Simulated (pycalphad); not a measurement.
Freezing of Si-Al alloys with rising Al

All values are pycalphad results on the COST 507 light-alloy database (1999) (1 atm), not direct measurements. The data set is of 1999 and partly superseded. Amounts are mole fractions of atoms.

Scheil-Gulliver runs (no diffusion in the solid, steps of 4 K) beside full equilibrium.

```tsv
alloy	liquidus (°C)	Scheil, half solid (°C)	Scheil, 80 % solid (°C)	Scheil, invariant end (°C)	liquid left at that end	equilibrium solidus (°C)
Si-18.72Al (at.%)	1316	1181	at the invariant end	577	0.21	577
Si-37.45Al (at.%)	1181	768	at the invariant end	577	0.43	577
Si-74.9Al (at.%)	…	…	at the invariant end	577	…	577
```

Task: Some entries are withheld; supply them.

Result: 
- Si-74.9Al (at.%), liquidus (°C): 768
- Si-74.9Al (at.%), Scheil, half solid (°C): at the invariant end
- Si-74.9Al (at.%), liquid left at that end: 0.85
